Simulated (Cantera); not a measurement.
A closed system holds: 1 mol C2H5OH, a varied amount of H2O, 22 mol N2, at 1250 K and 0.133 bar.

Cantera equilibrium calculation (NASA polynomials, part measured and part estimated; ideal gas, pure solids and liquids). Candidate condensed phases: C, C6H6, C7H8, C8H18, H2O; 136 gas species. Equilibrium is a limit: real reactors are often held back by kinetics, nucleation or transport.

**Question.** Which condensed phases are stable at each of these points (n(H2O) (mol)): 0.57, 0.78, 1, 1.2, 1.4, 1.6, 1.8, 2.1, 2.3, 2.5, 2.7, 2.9?

**Answer.** 
```json
[
 {"n(H2O) (mol)": "0.57", "condensed phases": "C(graphite)", "C condensed (%)": "21.4"},
 {"n(H2O) (mol)": "0.78", "condensed phases": "C(graphite)", "C condensed (%)": "10.9"},
 {"n(H2O) (mol)": "1", "condensed phases": "gas only", "C condensed (%)": "0.0"},
 {"n(H2O) (mol)": "1.2", "condensed phases": "gas only", "C condensed (%)": "0.0"},
 {"n(H2O) (mol)": "1.4", "condensed phases": "gas only", "C condensed (%)": "0.0"},
 {"n(H2O) (mol)": "1.6", "condensed phases": "gas only", "C condensed (%)": "0.0"},
 {"n(H2O) (mol)": "1.8", "condensed phases": "gas only", "C condensed (%)": "0.0"},
 {"n(H2O) (mol)": "2.1", "condensed phases": "gas only", "C condensed (%)": "0.0"},
 {"n(H2O) (mol)": "2.3", "condensed phases": "gas only", "C condensed (%)": "0.0"},
 {"n(H2O) (mol)": "2.5", "condensed phases": "gas only", "C condensed (%)": "0.0"},
 {"n(H2O) (mol)": "2.7", "condensed phases": "gas only", "C condensed (%)": "0.0"},
 {"n(H2O) (mol)": "2.9", "condensed phases": "gas only", "C condensed (%)": "0.0"}
]
```

From 0.57 mol H2O to 0.78 mol H2O the condensed part is C(graphite). From 1 mol H2O to 2.9 mol H2O nothing is condensed.
